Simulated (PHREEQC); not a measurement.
NaF is added in steps, without added water, to 1 kg of water holding 0.0026 mol HF, 0.00019 mol CsF and 0.0068 mol H2SiF6, at 7.7 °C. Oxygen alone is held at its pressure in air (log pO2 = -0.68). No CO2 enters from the air. Solids allowed: Quartz. Others were left out.

Base run: PHREEQC, ion-association model, wateq4f.dat. Each further column changes one thing. The table gives F- (mol/kgw).

```json
[
 {"NaF added (mol)": "0", "base": "0.000315", "H2SiF6 left out": "0.00129", "CsF from 0.00019 to 3.8e-05 mol/kgw": "0.000313", "diluted 10-fold with water": "0.000765", "no solid may form": "0.000275"},
 {"NaF added (mol)": "0.0044", "base": "0.000731", "H2SiF6 left out": "0.00498", "CsF from 0.00019 to 3.8e-05 mol/kgw": "0.000708", "diluted 10-fold with water": "0.00342", "no solid may form": "0.000731"},
 {"NaF added (mol)": "0.011", "base": "0.00244", "H2SiF6 left out": "0.0113", "CsF from 0.00019 to 3.8e-05 mol/kgw": "0.00238", "diluted 10-fold with water": "0.00973", "no solid may form": "0.00244"},
 {"NaF added (mol)": "0.0176", "base": "0.00624", "H2SiF6 left out": "0.0177", "CsF from 0.00019 to 3.8e-05 mol/kgw": "0.00613", "diluted 10-fold with water": "0.0162", "no solid may form": "0.00624"},
 {"NaF added (mol)": "0.022", "base": "0.00970", "H2SiF6 left out": "0.0219", "CsF from 0.00019 to 3.8e-05 mol/kgw": "0.00957", "diluted 10-fold with water": "0.0205", "no solid may form": "0.00970"},
 {"NaF added (mol)": "0.0264", "base": "0.0135", "H2SiF6 left out": "0.0262", "CsF from 0.00019 to 3.8e-05 mol/kgw": "0.0133", "diluted 10-fold with water": "0.0247", "no solid may form": "0.0135"},
 {"NaF added (mol)": "0.033", "base": "0.0194", "H2SiF6 left out": "0.0326", "CsF from 0.00019 to 3.8e-05 mol/kgw": "0.0192", "diluted 10-fold with water": "0.0312", "no solid may form": "0.0194"},
 {"NaF added (mol)": "0.0396", "base": "0.0254", "H2SiF6 left out": "0.0390", "CsF from 0.00019 to 3.8e-05 mol/kgw": "0.0253", "diluted 10-fold with water": "0.0376", "no solid may form": "0.0254"},
 {"NaF added (mol)": "0.044", "base": "0.0294", "H2SiF6 left out": "0.0432", "CsF from 0.00019 to 3.8e-05 mol/kgw": "0.0293", "diluted 10-fold with water": "0.0418", "no solid may form": "0.0294"}
]
```

Away from 25 °C the constants follow the database's enthalpies or fits; those with neither stay at their 25 °C values. SiF6-2 is the database's only silicon fluoride. In at least one series the solution becomes supersaturated in solids that the run did not let form, among them Quartz.
